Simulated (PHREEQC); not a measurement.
0.16 g of hydrous ferric oxide (600 m²/g; 0.2 weak and 0.005 strong sites per Fe, Dzombak-Morel constants, diffuse double layer) in 1 kg of water with 0.01 mol/kgw of an inert sodium salt and 0.0082 mmol/kgw ZnSO4 and 0.27 mmol/kgw CdCl2, at 25 °C; the pH is set by adding NaOH or the inert anion's acid. Oxygen alone is held at its pressure in air (log pO2 = -0.68). CO2 from the air is kept out. Precipitation was switched off in this run.

Base run: PHREEQC, ion-association model, wateq4f.dat. Each further column changes one thing. The table gives S sorbed (%).

| pH | base | no electrostatic term (-no_edl) | background salt from 0.01 to 0.001 mol/kgw | oxide from 0.16 to 0.8 g/kgw | 0.00054 mol/kgw BaCl2 added |
|---|---|---|---|---|---|
| 3 | 100.0 | 0.1 | 100.0 | 100.0 | 100.0 |
| 3.75 | 99.9 | 0.1 | 100.0 | 100.0 | 99.9 |
| 4.12 | 99.9 | 0.1 | 100.0 | 100.0 | 99.9 |
| 4.88 | 99.4 | 0.1 | 99.8 | 99.9 | 99.2 |
| 5.25 | 98.2 | 0.1 | 99.4 | 99.7 | 97.8 |
| 6 | 83.8 | 0.1 | 92.1 | 96.9 | 81.3 |
| 6.75 | 32.4 | 0.1 | 45.7 | 70.4 | 28.9 |
| 7.12 | 16.3 | 0.1 | 25.0 | 42.0 | 14.1 |
| 7.88 | 4.7 | 0.0 | 7.4 | 4.5 | 3.9 |
| 8.25 | 2.3 | 0.0 | 3.5 | 1.0 | 1.9 |
| 9 | 0.4 | 0.0 | 0.6 | 0.0 | 0.4 |

In at least one series the solution becomes supersaturated in solids that the run did not let form, among them Cd(OH)2. The oxide is taken as insoluble; below pH 4 it would dissolve.
